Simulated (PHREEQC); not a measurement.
PHREEQC input (ion-association model, wateq4f.dat):

```
SOLUTION 1
  temp 25
  units mol/kgw
  pH 7 charge
  B 0.0027048
  Na 0.0003824
  Cl 0.00038
END
```

Output (species under 1e-10 mol/kgw left out):

```
Initial solution 1.

-----------------------------Solution composition------------------------------

	Elements           Molality       Moles

	B                 2.705e-03   2.705e-03
	Cl                3.800e-04   3.800e-04
	Na                3.824e-04   3.824e-04

----------------------------Description of solution----------------------------

                                       pH  =   6.266      Charge balance
                                       pe  =   4.000
                        Activity of water  =   1.000
                 Ionic strength (mol/kgw)  =   3.830e-04
                       Mass of water (kg)  =   1.000e+00
                 Total alkalinity (eq/kg)  =   2.400e-06
                       Temperature (°C)  =  25.00
                  Electrical balance (eq)  =  -3.949e-14
 Percent error, 100*(Cat-|An|)/(Cat+|An|)  =  -0.00
                               Iterations  =   5
                                  Total H  = 1.110205e+02
                                  Total O  = 5.551433e+01

----------------------------Distribution of species----------------------------

                                               Log       Log       Log    mole V
   Species          Molality    Activity  Molality  Activity     Gamma  cm³/mol

   H+              5.538e-07   5.419e-07    -6.257    -6.266    -0.009      0.00
   OH-             1.889e-08   1.847e-08    -7.724    -7.733    -0.010     (0)
   H2O             5.551e+01   9.999e-01     1.744    -0.000     0.000     18.07
B             2.705e-03
   H3BO3           2.702e-03   2.702e-03    -2.568    -2.568     0.000     (0)
   H2BO3-          2.935e-06   2.869e-06    -5.532    -5.542    -0.010     (0)
Cl            3.800e-04
   Cl-             3.800e-04   3.716e-04    -3.420    -3.430    -0.010     (0)
Na            3.824e-04
   Na+             3.824e-04   3.740e-04    -3.417    -3.427    -0.010     (0)

------------------------------Saturation indices-------------------------------

  Phase               SI** log IAP   log K(298 K,   1 atm)

  H2(g)           -20.53    -23.68   -3.15  H2
  H2O(g)           -1.51     -0.00    1.51  H2O
  Halite           -8.44     -6.86    1.58  NaCl
  O2(g)           -42.12    -45.02   -2.89  O2

**For a gas, SI = log10(fugacity). Fugacity = pressure * phi / 1 atm.
  For ideal gases, phi = 1.
```

This is a speciation only: nothing precipitates in the calculation. Rows of some solids may be left out of the saturation table. The pe isn't typed and stays at its default of 4, so the indices of metals, sulfur and redox gases mean little.
